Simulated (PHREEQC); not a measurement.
Part of a PHREEQC output (ion-association model, wateq4f.dat) (species under 1e-09 mol/kgw left out):

```
Initial solution 1.

-----------------------------Solution composition------------------------------

	Elements           Molality       Moles

	B                 7.000e-02   7.000e-02
	Cu(2)             3.500e-02   3.500e-02
	F                 2.800e-01   2.800e-01
	N(5)              2.400e-01   2.400e-01
	Na                1.020e-01   1.020e-01
	S(6)              5.100e-02   5.100e-02

----------------------------Description of solution----------------------------

                                       pH  =   0.816      Charge balance
                                       pe  =   4.000
                        Activity of water  =   0.988
                 Ionic strength (mol/kgw)  =   4.033e-01
                       Mass of water (kg)  =   1.000e+00
                 Total alkalinity (eq/kg)  =  -4.500e-01
                       Temperature (°C)  =  25.00
                  Electrical balance (eq)  =   2.428e-14
 Percent error, 100*(Cat-|An|)/(Cat+|An|)  =   0.00
                               Iterations  =   9
                                  Total H  = 1.112751e+02
                                  Total O  = 5.644153e+01

----------------------------Distribution of species----------------------------

                                               Log       Log       Log    mole V
   Species          Molality    Activity  Molality  Activity     Gamma  cm³/mol

   H+              1.978e-01   1.526e-01    -0.704    -0.816    -0.113      0.00
   H2O             5.551e+01   9.880e-01     1.744    -0.005     0.000     18.07
B             7.000e-02
   BF4-            6.510e-02   3.987e-02    -1.186    -1.399    -0.213     (0)
   H3BO3           3.129e-03   3.433e-03    -2.505    -2.464     0.040     (0)
   BF3OH-          1.622e-03   9.936e-04    -2.790    -3.003    -0.213     (0)
   BF2(OH)2-       1.502e-04   9.199e-05    -3.823    -4.036    -0.213     (0)
   BF(OH)3-        1.423e-07   8.715e-08    -6.847    -7.060    -0.213     (0)
Cu(2)         3.500e-02
   Cu+2            3.213e-02   8.541e-03    -1.493    -2.068    -0.575     (0)
   CuSO4           2.856e-03   3.134e-03    -2.544    -2.504     0.040     (0)
   CuF+            1.357e-05   9.910e-06    -4.868    -5.004    -0.136     (0)
F             2.800e-01
   BF4-            6.510e-02   3.987e-02    -1.186    -1.399    -0.213     (0)
   HF              1.330e-02   1.460e-02    -1.876    -1.836     0.040     (0)
   BF3OH-          1.622e-03   9.936e-04    -2.790    -3.003    -0.213     (0)
   H2F2            5.060e-04   5.552e-04    -3.296    -3.256     0.040     (0)
   BF2(OH)2-       1.502e-04   9.199e-05    -3.823    -4.036    -0.213     (0)
   F-              9.812e-05   6.376e-05    -4.008    -4.195    -0.187     (0)
   CuF+            1.357e-05   9.910e-06    -4.868    -5.004    -0.136     (0)
   HF2-            5.495e-06   3.571e-06    -5.260    -5.447    -0.187     (0)
   NaF             2.413e-06   2.648e-06    -5.617    -5.577     0.040     (0)
   BF(OH)3-        1.423e-07   8.715e-08    -6.847    -7.060    -0.213     (0)
N(5)          2.400e-01
   NO3-            2.400e-01   1.517e-01    -0.620    -0.819    -0.199     (0)
Na            1.020e-01
   Na+             1.011e-01   7.216e-02    -0.995    -1.142    -0.146     (0)
   NaSO4-          9.231e-04   6.501e-04    -3.035    -3.187    -0.152     (0)
   NaF             2.413e-06   2.648e-06    -5.617    -5.577     0.040     (0)
S(6)          5.100e-02
   HSO4-           3.919e-02   2.667e-02    -1.407    -1.574    -0.167     (0)
   SO4-2           8.034e-03   1.797e-03    -2.095    -2.745    -0.650     (0)
   CuSO4           2.856e-03   3.134e-03    -2.544    -2.504     0.040     (0)
   NaSO4-          9.231e-04   6.501e-04    -3.035    -3.187    -0.152     (0)

------------------------------Saturation indices-------------------------------

  Phase               SI** log IAP   log K(298 K,   1 atm)

  Antlerite       -14.00     -5.71    8.29  Cu3(OH)4SO4
  Brochantite     -21.49     -6.15   15.34  Cu4(OH)6SO4
  Chalcanthite     -2.20     -4.84   -2.64  CuSO4:5H2O
  Cu(OH)2          -9.09     -0.45    8.64  Cu(OH)2
  Cu2(OH)3NO3     -11.76     -2.52    9.24  Cu2(OH)3NO3
  CuF2             -9.84    -10.46   -0.62  CuF2
  CuF2:2H2O        -5.92    -10.47   -4.55  CuF2:2H2O
  CuOCuSO4        -16.78     -5.25   11.53  CuO:CuSO4
  CuSO4            -7.82     -4.81    3.01  CuSO4
  H2(g)            -9.63    -12.78   -3.15  H2
  H2O(g)           -1.52     -0.01    1.51  H2O
  Langite         -22.95     -6.16   16.79  Cu4(OH)6SO4:H2O
  Mirabilite       -3.97     -5.08   -1.11  Na2SO4:10H2O
  O2(g)           -63.93    -66.83   -2.89  O2
  Tenorite         -8.06     -0.44    7.62  CuO
  Thenardite       -4.85     -5.03   -0.18  Na2SO4

**For a gas, SI = log10(fugacity). Fugacity = pressure * phi / 1 atm.
  For ideal gases, phi = 1.
```

Q: What share of the B does its main species hold, and what mean charge does dissolved B carry?

A: BF4- holds 93 % of the B; over all its species the charge per B is -0.96.

This is a speciation only: nothing precipitates in the calculation. Real BF4- forms and hydrolyses slowly; the run takes it at equilibrium. Rows of some solids may be left out of the saturation table. The pe isn't typed and stays at its default of 4, so the indices of metals, sulfur and redox gases mean little.
